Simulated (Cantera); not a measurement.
Stirred combustor or abatement burner

A perfectly stirred reactor is fed with C2H6 : O2 : N2 = 1 : 8.75 : 32.9 (molar parts), at 0.987 atm; it is adiabatic with a 425 K inlet, and is followed from long to short residence time, starting on the burning branch (τ in s: 0.024, 0.013, 0.0075, 0.0042, 0.0024, 0.0013, 0.00076, 0.00043, 0.00024, 0.00014, 7.7e-05).

Computed with Cantera and GRI-Mech 3.0 (53 species, 325 reactions).

```csv
τ (s),T (K),x C2H6,x O2,x C2H2,x HCN,x N2O
0.024,1386,1.55e-5,0.122,1.33e-6,5.28e-10,9.13e-7
0.013,1377,2.41e-5,0.123,1.44e-6,5.79e-10,7.74e-7
0.0075,1365,3.72e-5,0.123,1.58e-6,7.04e-10,6.34e-7
0.0042,1342,6.52e-5,0.125,1.92e-6,9.76e-10,4.62e-7
0.0024,425,0.0234,0.205,<1e-12,<1e-12,<1e-12
0.0013,425,0.0234,0.205,<1e-12,<1e-12,<1e-12
0.00076,425,0.0234,0.205,<1e-12,<1e-12,<1e-12
0.00043,425,0.0234,0.205,<1e-12,<1e-12,<1e-12
0.00024,425,0.0234,0.205,<1e-12,<1e-12,<1e-12
0.00014,425,0.0234,0.205,<1e-12,<1e-12,<1e-12
7.7e-5,425,0.0234,0.205,<1e-12,<1e-12,<1e-12
```
x: mole fraction; the columns are a selection and need not sum to one.
